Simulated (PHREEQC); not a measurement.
# Copper plating or etch bath (model solution)

Solution (20 °C and 50 atm): 0.0014 mol CuSO4, 0.0013 mol HNO3 and 0.00021 mol FeCl3 per kg of water. Closed to the air; pH follows from the charge balance.

All values are PHREEQC results (ion-association model, phreeqc.dat), not measurements.

### Question
Give the saturation index SI = log(IAP/K) of Goethite (FeOOH), Hematite (Fe2O3), before anything precipitates. Which could form?

### Answer
Goethite +4.66; Hematite +11.30. Supersaturated: Goethite, Hematite. (pH 2.92.)

Under pressure, the constants of complexes without a molar volume in the database are unreliable.
